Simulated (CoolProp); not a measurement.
The fluid at 298.15 K and 0.623 MPa flows at 0.075 m/s in a round tube of 4.6 mm bore and 0.25 µm roughness, fully developed (64/Re and Nu = 3.66 if laminar; Colebrook and Gnielinski if turbulent). The same conditions are run with several fluids, on thermodynamics alone (safety and materials aside).

Values from CoolProp's reference Helmholtz-energy equation of state of each fluid (C3F8 (R218): Lemmon 2006; CHF3 (R23): Penoncello 2003; R410A: Lemmon 2003; R507A: Lemmon 2003; R125: Lemmon 2005). Blends and air are pseudo-pure fits.

```csv
fluid,Reynolds number,Darcy friction factor,pressure drop (Pa/m),heat-transfer coefficient (W/(m² K)),mass flow (kg/h)
C3F8 (R218),1560,0.0409,1.39,[?],0.250
CHF3 (R23),427,0.150,1.70,[?],[?]
R410A,527,0.121,1.48,11.1,[?]
R507A,779,0.0822,1.40,11.3,0.125
R125,888,[?],1.48,11.3,[?]
```

### Question
What belongs in the gaps?

### Answer

- C3F8 (R218), heat-transfer coefficient (W/(m² K)): 10.2
- CHF3 (R23), heat-transfer coefficient (W/(m² K)): 11.4
- CHF3 (R23), mass flow (kg/h): 0.0830
- R410A, mass flow (kg/h): 0.0895
- R125, Darcy friction factor: 0.0721
- R125, mass flow (kg/h): 0.151

Transport values come from each fluid's own correlations; those of C3F8 (R218) are estimates that may be off by 10 % or more.
